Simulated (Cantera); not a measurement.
Premixed flame

A freely propagating, adiabatic, planar premixed flame of C2H4 : O2 : N2 = 1 : 4.48 : 14.3 (molar parts), equivalence ratio 0.67, unburnt at 525 K and 0.400 bar; mixture-averaged transport, grid criteria slope 0.08 and curve 0.16, no radiation.

Detailed kinetics in Cantera: GRI-Mech 3.0 (53 species, 325 reactions). GRI-Mech 3.0 was tuned for natural gas; its chemistry of ethylene as a main component is partial and can be far from experiment. Burning velocities carry a grid error of a few per cent, more on coarse grids.

| z (mm) | T (K) | u (m/s) | x C2H4 | x O2 | x CH2CO | x CH2 | x H2 | x NO2 |
|---|---|---|---|---|---|---|---|---|
| -1.82 | 525 | 1.93 | 0.0505 | 0.226 | <1e-8 | <1e-8 | 0.000142 | <1e-8 |
| -1.21 | 525 | 1.93 | 0.0505 | 0.226 | 1.63e-8 | <1e-8 | 0.000540 | <1e-8 |
| -0.909 | 526 | 1.94 | 0.0505 | 0.226 | 1.38e-7 | <1e-8 | 0.00116 | <1e-8 |
| -0.606 | 537 | 1.98 | 0.0502 | 0.225 | 2.84e-6 | <1e-8 | 0.00275 | <1e-8 |
| -0.303 | 733 | 2.74 | 0.0441 | 0.209 | 0.000208 | 5.03e-7 | 0.00680 | <1e-8 |
| -0.151 | 1105 | 4.18 | 0.0280 | 0.177 | 0.00128 | 1.01e-5 | 0.00964 | <1e-8 |
| 0 | 1490 | 5.72 | 0.00841 | 0.136 | 0.00209 | 3.62e-5 | 0.0107 | <1e-8 |
| 0.151 | 1680 | 6.49 | 0.000844 | 0.110 | 0.000772 | 2.14e-5 | 0.00864 | <1e-8 |
| 0.303 | 1731 | 6.68 | 3.52e-5 | 0.0985 | 0.000108 | 2.43e-6 | 0.00647 | <1e-8 |
| 0.606 | 1774 | 6.81 | 3.88e-8 | 0.0893 | 8.80e-7 | 1.39e-8 | 0.00558 | <1e-8 |
| 1.21 | 1834 | 7.00 | <1e-8 | 0.0831 | <1e-8 | <1e-8 | 0.00588 | <1e-8 |
| 2.42 | 1911 | 7.25 | <1e-8 | 0.0800 | <1e-8 | <1e-8 | 0.00548 | <1e-8 |
| 4.85 | 2000 | 7.54 | <1e-8 | 0.0785 | <1e-8 | <1e-8 | 0.00437 | <1e-8 |
x: mole fraction of selected species; z is measured from the peak of heat release.

- laminar burning velocity = 193 cm/s
- thermal thickness = 0.606 mm
- peak x(CH2CO) = 0.00217
- peak x(CH2) = 3.84e-5
- peak x(H2) = 0.0108
- grid points = 169
